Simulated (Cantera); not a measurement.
Mixture: 7.62 % CH4, 16.2 % O2, 76.2 % N2, equivalence ratio 0.94, at 25.0 bar, adiabatic and at constant volume. Ignition delay is the time to a rise of 400 K.

Cantera simulation using GRI-Mech 3.0 (53 species, 325 reactions); the numbers are that mechanism's predictions, not measurements. The pressure lies above the range GRI-Mech 3.0 was tuned for (to about 10 atm).

**Question.** At T0 = 1425 K, what is the delay, and which 8 reactions control it most (d ln τ / d ln k, from doubling and halving each rate constant)?

**Answer.** The delay is 0.179 ms.
| reaction | d ln τ / d ln k | faster rate |
|---|---|---|
| 2 CH3 (+M) <=> C2H6 (+M) | 0.50 | lengthens it |
| CH3 + O2 <=> CH3O + O | -0.41 | shortens it |
| CH3 + HO2 <=> CH3O + OH | -0.36 | shortens it |
| CH2O + O2 <=> HCO + HO2 | -0.25 | shortens it |
| CH3 + O2 <=> CH2O + OH | -0.23 | shortens it |
| CH4 + H <=> CH3 + H2 | 0.23 | lengthens it |
| H + O2 <=> O + OH | -0.20 | shortens it |
| 2 HO2 <=> H2O2 + O2 | 0.11 | lengthens it |
